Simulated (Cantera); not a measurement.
An isothermal, constant-pressure homogeneous reactor starts with 0.782 % C2H4, 0.277 % O2, 98.9 % N2, equivalence ratio 8.5, at 1598 K and 0.890 bar.

Detailed kinetics in Cantera: GRI-Mech 3.0 (53 species, 325 reactions). GRI-Mech 3.0 was tuned for natural gas; its chemistry of ethylene as a main component is partial and can be far from experiment. GRI-Mech 3.0 stops at C3 and has no aromatics, soot or wall deposition, so with more carbon than oxygen in the feed, carbon stays in small species such as C2H2 where larger ones or solid carbon would form.

One state of this run: x C2H4 = 4.95e-6; x O2 = 1.12e-8; x C2H = 1.39e-8; x H2O2 = <1e-12; x CH3 = 4.87e-6; x NO2 = <1e-12. x: mole fraction; the columns are a selection and need not sum to one.

### Question
Which value of t (s) does it belong to?
A) 0.221
B) 0.00814
C) 0.0245
D) 0.000902

### Answer
A, 0.221
